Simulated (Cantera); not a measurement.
Charge: 1 mol FeS, 0.96 mol SO2, 0.56 mol H2O.

Cantera equilibrium calculation (NASA polynomials, part measured and part estimated; ideal gas, pure solids and liquids). Candidate condensed phases: Fe, FeO, Fe(OH)2, Fe(OH)3, FeS, FeSO4, FeS2, Fe2O3, Fe2(SO4)3, Fe3O4, H2O, H2SO4, S; 22 gas species. Metal and sulfide melt together well below either melting point, which pure phases cannot show. Mutual solubility and eutectic melting of coexisting phases are not modelled. The tables' stoichiometric FeO is somewhat more stable than real wüstite, so its field is too wide. FeO, FeS: taken at fixed stoichiometry. Equilibrium is a limit: real reactors are often held back by kinetics, nucleation or transport.

Problem. What condenses at these points (T in K, P in Pa): (875, 17000); (950, 2000000); (1100, 6700); (1175, 17000); (1325, 1000); (1625, 6700)?

Solution. 
```json
[
 {"T (K)": "875", "P in Pa": "17000", "condensed phases": "FeS + Fe3O4", "Fe condensed (%)": "100.0"},
 {"T (K)": "950", "P in Pa": "2000000", "condensed phases": "FeS2 + Fe3O4", "Fe condensed (%)": "100.0"},
 {"T (K)": "1100", "P in Pa": "6700", "condensed phases": "FeS + Fe3O4", "Fe condensed (%)": "100.0"},
 {"T (K)": "1175", "P in Pa": "17000", "condensed phases": "FeS + Fe3O4", "Fe condensed (%)": "100.0"},
 {"T (K)": "1325", "P in Pa": "1000", "condensed phases": "FeO + FeS", "Fe condensed (%)": "100.0"},
 {"T (K)": "1625", "P in Pa": "6700", "condensed phases": "FeO + FeS", "Fe condensed (%)": "100.0"}
]
```
